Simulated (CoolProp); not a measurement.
A single-stage vapour-compression cycle with the fluid: evaporating at 300.15 K (dew point), condensing at 344.15 K (bubble point), superheat 5 K, subcooling 8 K, compressor efficiency 0.85, no pressure losses. The same conditions are run with several fluids, on thermodynamics alone (safety and materials aside).

The numbers come from the reference Helmholtz-energy equation of state of each fluid (cis-2-butene: Lemmon 2005; propane: Lemmon 2009; CF3OCH3 (HFE-143m): Akasaka 2012; R123: Younglove 1994; sulfur dioxide: Gao 2016; R21: Platzer 1990) in CoolProp. The equations of Platzer and Polt are older, rougher fits.

| fluid | cooling COP | pressure ratio | discharge temperature (K) | refrigerating effect (kJ/kg) | volumetric capacity (kJ/m³) |
|---|---|---|---|---|---|
| cis-2-butene | 5.11 | 3.32 | 353.8 | 314 | 1690 |
| propane | 4.43 | 2.63 | 355.8 | 236 | 4970 |
| CF3OCH3 (HFE-143m) | 4.60 | 3.01 | 352.2 | 125 | 3540 |
| R123 | 5.15 | 3.94 | 349.1 | 136 | 841 |
| sulfur dioxide | 5.03 | 3.47 | 406.5 | 306 | 3480 |
| R21 | 5.20 | 3.54 | 372.5 | 193 | 1610 |
